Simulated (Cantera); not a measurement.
Input (Python, Cantera) and output of one run.

```python
import numpy as np
import cantera as ct

gas_names = [...]  # 123 gases of nasa_gas.yaml made of C, H, O, Si
cond_names = """
    C(gr) C6H6(L) C7H8(L) C8H18(L),n-octa H2O(s) H2O(L) Si(cr) Si(L) SiC(b) SiO2(Lqz) SiO2(hqz) SiO2(L)
""".split()


# ... load() reads the species with a 1 bar reference pressure and builds the phases ...
atoms = {
    'SiC': {'Si': 1, 'C': 1},
    'O2': {'O': 2},
    'H2': {'H': 2},
}
top_T = {'C(gr)': 4500, 'SiC(b)': 3050}  # K; cautious upper limits of use, not melting points


# ... equilibrate(T, P, feed) seeds the gas with the atoms and calls Mixture.equilibrate('TP', solver="vcs", rtol=1e-11, max_steps=5000) ...
results = []
P = 52  # Pa
for T in [1298, 1373, 1448, 1523, 1598, 1673, 1748, 1823, 1898, 1973, 2048, 2123]:
    for m in [0.33, 0.42, 0.53, 0.68, 0.86, 1.1, 1.4, 1.8, 2.3]:
        feed = {'SiC': 1, 'O2': m, 'H2': 50}  # mol
        mix = equilibrate(T, P, feed)
        results.append((T, P, feed, dict(zip(mix.species_names, mix.species_moles))))

for T, P, feed, n in results:
    print(f"{T:7g} {feed['O2']:10.4g}  " + (" + ".join(c for c in cond_names if n.get(c, 0) > 1e-12) or "gas only"))
```

It prints:

```
   1298       0.33  SiC(b) + SiO2(hqz)
   1298       0.42  SiC(b) + SiO2(hqz)
   1298       0.53  SiC(b) + SiO2(hqz)
   1298       0.68  SiC(b) + SiO2(hqz)
   1298       0.86  SiC(b) + SiO2(hqz)
   1298        1.1  SiC(b) + SiO2(hqz)
   1298        1.4  SiC(b) + SiO2(hqz)
   1298        1.8  SiO2(hqz)
   1298        2.3  SiO2(hqz)
   1373       0.33  SiC(b)
   1373       0.42  SiC(b)
   1373       0.53  SiC(b)
   1373       0.68  SiC(b)
   1373       0.86  SiC(b)
   1373        1.1  SiO2(hqz)
   1373        1.4  SiO2(hqz)
   1373        1.8  SiO2(hqz)
   1373        2.3  SiO2(hqz)
   1448       0.33  SiC(b)
   1448       0.42  SiC(b)
   1448       0.53  SiC(b)
   1448       0.68  SiC(b)
   1448       0.86  SiC(b)
   1448        1.1  SiO2(hqz)
   1448        1.4  SiO2(hqz)
   1448        1.8  SiO2(hqz)
   1448        2.3  SiO2(hqz)
   1523       0.33  SiC(b)
   1523       0.42  SiC(b)
   1523       0.53  SiC(b)
   1523       0.68  SiC(b)
   1523       0.86  SiC(b)
   1523        1.1  SiO2(hqz)
   1523        1.4  SiO2(hqz)
   1523        1.8  SiO2(hqz)
   1523        2.3  SiO2(hqz)
   1598       0.33  SiC(b)
   1598       0.42  SiC(b)
   1598       0.53  SiC(b)
   1598       0.68  SiC(b)
   1598       0.86  SiC(b)
   1598        1.1  SiO2(hqz)
   1598        1.4  SiO2(hqz)
   1598        1.8  SiO2(hqz)
   1598        2.3  SiO2(hqz)
   1673       0.33  SiC(b)
   1673       0.42  SiC(b)
   1673       0.53  SiC(b)
   1673       0.68  SiC(b)
   1673       0.86  SiC(b)
   1673        1.1  gas only
   1673        1.4  SiO2(hqz)
   1673        1.8  SiO2(hqz)
   1673        2.3  SiO2(hqz)
   1748       0.33  SiC(b)
   1748       0.42  SiC(b)
   1748       0.53  SiC(b)
   1748       0.68  SiC(b)
   1748       0.86  SiC(b)
   1748        1.1  gas only
   1748        1.4  gas only
   1748        1.8  gas only
   1748        2.3  gas only
   1823       0.33  SiC(b)
   1823       0.42  SiC(b)
   1823       0.53  SiC(b)
   1823       0.68  SiC(b)
   1823       0.86  SiC(b)
   1823        1.1  gas only
   1823        1.4  gas only
   1823        1.8  gas only
   1823        2.3  gas only
   1898       0.33  SiC(b)
   1898       0.42  SiC(b)
   1898       0.53  SiC(b)
   1898       0.68  SiC(b)
   1898       0.86  gas only
   1898        1.1  gas only
   1898        1.4  gas only
   1898        1.8  gas only
   1898        2.3  gas only
   1973       0.33  SiC(b)
   1973       0.42  SiC(b)
   1973       0.53  SiC(b)
   1973       0.68  gas only
   1973       0.86  gas only
   1973        1.1  gas only
   1973        1.4  gas only
   1973        1.8  gas only
   1973        2.3  gas only
   2048       0.33  SiC(b)
   2048       0.42  SiC(b)
   2048       0.53  gas only
   2048       0.68  gas only
   2048       0.86  gas only
   2048        1.1  gas only
   2048        1.4  gas only
   2048        1.8  gas only
   2048        2.3  gas only
   2123       0.33  C(gr)
   2123       0.42  gas only
   2123       0.53  gas only
   2123       0.68  gas only
   2123       0.86  gas only
   2123        1.1  gas only
   2123        1.4  gas only
   2123        1.8  gas only
   2123        2.3  gas only
```

Method: chemical equilibrium by Gibbs-energy minimisation in Cantera with the NASA 1993 tables (ideal gas, pure condensed phases). Mutual solubility and eutectic melting of coexisting phases are not modelled. The tables hold silica as quartz up to 1696 K and as liquid above; real silica turns to tridymite and cristobalite and melts near 1996 K.
